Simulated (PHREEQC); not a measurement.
Part of a PHREEQC output (ion-association model, wateq4f.dat) (species under 1e-09 mol/kgw left out):

```
Initial solution 1.

-----------------------------Solution composition------------------------------

	Elements           Molality       Moles

	B                 4.300e-03   4.300e-03
	F                 1.470e-01   1.470e-01
	N(-3)             4.200e-02   4.200e-02
	Si                2.100e-02   2.100e-02

----------------------------Description of solution----------------------------

                                       pH  =   2.391      Charge balance
                                       pe  =   4.000
                        Activity of water  =   0.999
                 Ionic strength (mol/kgw)  =   6.777e-02
                       Mass of water (kg)  =   1.000e+00
                 Total alkalinity (eq/kg)  =  -1.050e-01
                       Temperature (°C)  =  25.00
                  Electrical balance (eq)  =  -5.846e-11
 Percent error, 100*(Cat-|An|)/(Cat+|An|)  =  -0.00
                               Iterations  =  14
                                  Total H  = 1.111924e+02
                                  Total O  = 5.550814e+01

----------------------------Distribution of species----------------------------

                                               Log       Log       Log    mole V
   Species          Molality    Activity  Molality  Activity     Gamma  cm³/mol

   H+              4.832e-03   4.065e-03    -2.316    -2.391    -0.075      0.00
   H2O             5.551e+01   9.987e-01     1.744    -0.001     0.000     18.07
B             4.300e-03
   BF4-            3.548e-03   2.758e-03    -2.450    -2.559    -0.109     (0)
   H3BO3           4.279e-04   4.346e-04    -3.369    -3.362     0.007     (0)
   BF3OH-          2.553e-04   1.984e-04    -3.593    -3.702    -0.109     (0)
   BF2(OH)2-       6.822e-05   5.303e-05    -4.166    -4.275    -0.109     (0)
   BF(OH)3-        1.866e-07   1.450e-07    -6.729    -6.839    -0.109     (0)
F             1.470e-01
   SiF6-2          2.094e-02   8.891e-03    -1.679    -2.051    -0.372     (0)
   HF              5.032e-03   5.111e-03    -2.298    -2.292     0.007     (0)
   BF4-            3.548e-03   2.758e-03    -2.450    -2.559    -0.109     (0)
   F-              1.061e-03   8.382e-04    -2.974    -3.077    -0.102     (0)
   BF3OH-          2.553e-04   1.984e-04    -3.593    -3.702    -0.109     (0)
   BF2(OH)2-       6.822e-05   5.303e-05    -4.166    -4.275    -0.109     (0)
   H2F2            6.702e-05   6.807e-05    -4.174    -4.167     0.007     (0)
   HF2-            2.080e-05   1.644e-05    -4.682    -4.784    -0.102     (0)
   BF(OH)3-        1.866e-07   1.450e-07    -6.729    -6.839    -0.109     (0)
N(-3)         4.200e-02
   NH4+            4.200e-02   3.375e-02    -1.377    -1.472    -0.095     (0)
   NH3             4.731e-09   4.731e-09    -8.325    -8.325     0.000     (0)
Si            2.100e-02
   SiF6-2          2.094e-02   8.891e-03    -1.679    -2.051    -0.372     (0)
   H4SiO4          6.070e-05   6.165e-05    -4.217    -4.210     0.007     (0)

------------------------------Saturation indices-------------------------------

  Phase               SI** log IAP   log K(298 K,   1 atm)

  Chalcedony       -0.66     -4.21   -3.55  SiO2
  Cristobalite     -0.62     -4.21   -3.59  SiO2
  H2(g)           -12.78    -15.93   -3.15  H2
  H2O(g)           -1.51     -0.00    1.51  H2O
  NH3(g)          -10.10     -8.33    1.77  NH3
  O2(g)           -57.63    -60.52   -2.89  O2
  Quartz           -0.23     -4.21   -3.98  SiO2
  Silicagel        -1.19     -4.21   -3.02  SiO2
  SiO2(a)          -1.50     -4.21   -2.71  SiO2

**For a gas, SI = log10(fugacity). Fugacity = pressure * phi / 1 atm.
  For ideal gases, phi = 1.
```

**Question.** What share of the B does its main species hold, and what mean charge does dissolved B carry?

**Answer.** BF4- holds 83 % of the B; over all its species the charge per B is -0.90.

This is a speciation only: nothing precipitates in the calculation. SiF6-2 is the database's only silicon fluoride. Real BF4- forms and hydrolyses slowly; the run takes it at equilibrium. Rows of some solids may be left out of the saturation table. The pe isn't typed and stays at its default of 4, so the indices of metals, sulfur and redox gases mean little.
